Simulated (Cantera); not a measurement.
Predominance diagram of V at 1500 K against the partial pressures of O₂ and N₂ (log10, bar). Standard-state values (1 bar) from the NASA 1993 polynomials, evaluated with Cantera. Candidates: V(s), VN(s), VO(s), V₂O₃(s), V₂O₄(s), V₂O₅(l). Only these pure phases compete in this equilibrium. VN, VO: taken at fixed stoichiometry. Not in the tables: V₃O₅ to V₆O₁₃, V₂N.

Task: Which phase is stable at these pairs, and which metal-bearing vapour leads over it? (-17.3, -3.9); (-9.3, -6.5); (-6.7, 0); (-12, -3.9); (-9.3, -2.6); (-12, -7.8); (-20, -5.2)

Result: 
| log p(O₂) | log p(N₂) | phase | chief vapour | log p (bar) |
|---|---|---|---|---|
| -17.3 | -3.9 | VO(s) | VO₂ | -9.9 |
| -9.3 | -6.5 | V₂O₃(s) | VO₂ | -7.7 |
| -6.7 | 0 | V₂O₄(s) | VO₂ | -7.0 |
| -12 | -3.9 | V₂O₃(s) | VO₂ | -8.3 |
| -9.3 | -2.6 | V₂O₃(s) | VO₂ | -7.7 |
| -12 | -7.8 | V₂O₃(s) | VO₂ | -8.3 |
| -20 | -5.2 | VO(s) | VO | -10.3 |
